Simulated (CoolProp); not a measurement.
A single-stage vapour-compression cycle with CF3OCH3 (HFE-143m): evaporating at 252.15 K (dew point), condensing at 299.15 K (bubble point), superheat 5 K, subcooling 2 K, compressor efficiency 0.7, no pressure losses. Each further row changes one setting.

Model: reference Helmholtz-energy equation of state, Akasaka 2012, in CoolProp.

| case | cooling COP | pressure ratio | discharge temperature (K) | refrigerating effect (kJ/kg) | volumetric capacity (kJ/m³) |
|---|---|---|---|---|---|
| as stated | … | 5.22 | 321.5 | 154 | 858 |
| evaporating temperature 257.15 K | 3.57 | … | … | 157 | 1070 |
| condensing temperature 294.15 K | 3.52 | … | 315.4 | 161 | 899 |
| subcooling 7 K | 3.20 | 5.22 | 321.5 | 161 | 899 |
| superheat 15 K | 3.08 | 5.22 | … | … | 867 |
| compressor efficiency 0.6 | 2.62 | 5.22 | … | 154 | 858 |

Q: Complete the blanks.

A: 
- as stated, cooling COP: 3.05
- evaporating temperature 257.15 K, pressure ratio: 4.24
- evaporating temperature 257.15 K, discharge temperature (K): 318.9
- condensing temperature 294.15 K, pressure ratio: 4.50
- superheat 15 K, discharge temperature (K): 332.1
- superheat 15 K, refrigerating effect (kJ/kg): 163
- compressor efficiency 0.6, discharge temperature (K): 329.3
